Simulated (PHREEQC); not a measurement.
Part of a PHREEQC output (ion-association model, phreeqc.dat) (species under 1e-09 mol/kgw left out):

```
Initial solution 1.

-----------------------------Solution composition------------------------------

	Elements           Molality       Moles

	B                 1.760e-04   1.760e-04
	Na                2.501e-01   2.501e-01
	S(6)              2.500e-01   2.500e-01

----------------------------Description of solution----------------------------

                                       pH  =   1.170      Charge balance
                                       pe  =   4.000
    Specific Conductance (µS/cm,  32°C)  = 50146
                        Density (g/cm³)  =   1.01663
                               Volume (L)  =   1.01318
                        Activity of water  =   0.990
                 Ionic strength (mol/kgw)  =   3.874e-01
                       Mass of water (kg)  =   1.000e+00
                 Total alkalinity (eq/kg)  =  -2.499e-01
                       Temperature (°C)  =  32.00
                  Electrical balance (eq)  =   3.184e-12
 Percent error, 100*(Cat-|An|)/(Cat+|An|)  =   0.00
                               Iterations  =   8
                                  Total H  = 1.112629e+02
                                  Total O  = 5.650674e+01

----------------------------Distribution of species----------------------------

                                               Log       Log       Log    mole V
   Species          Molality    Activity  Molality  Activity     Gamma  cm³/mol

   H+              8.759e-02   6.754e-02    -1.058    -1.170    -0.113      0.00
   H2O             5.551e+01   9.903e-01     1.744    -0.004     0.000     18.11
B             1.760e-04
   H3BO3           1.760e-04   1.924e-04    -3.754    -3.716     0.039     39.72
Na            2.501e-01
   Na+             2.311e-01   1.662e-01    -0.636    -0.779    -0.143     -0.43
   NaSO4-          1.900e-02   1.337e-02    -1.721    -1.874    -0.152     19.11
S(6)          2.500e-01
   HSO4-           1.623e-01   1.181e-01    -0.790    -0.928    -0.138     41.23
   SO4-2           6.868e-02   1.537e-02    -1.163    -1.813    -0.650     17.63
   NaSO4-          1.900e-02   1.337e-02    -1.721    -1.874    -0.152     19.11

------------------------------Saturation indices-------------------------------

  Phase               SI** log IAP   log K(305 K,   1 atm)

  H2(g)           -10.40    -13.52   -3.12  H2
  H2O(g)           -1.33     -0.00    1.33  H2O
  O2(g)           -60.20    -63.14   -2.94  O2

**For a gas, SI = log10(fugacity). Fugacity = pressure * phi / 1 atm.
  For ideal gases, phi = 1.
```

Q: What share of the S does its main species hold, and what mean charge does dissolved S carry?

A: HSO4- holds 65 % of the S; over all its species the charge per S is -1.27.

No solid was allowed to form. Rows of some solids may be left out of the saturation table. The pe isn't typed and stays at its default of 4, so the indices of metals, sulfur and redox gases mean little. Solids whose constants lack an enthalpy keep their 25 °C log K in the table.
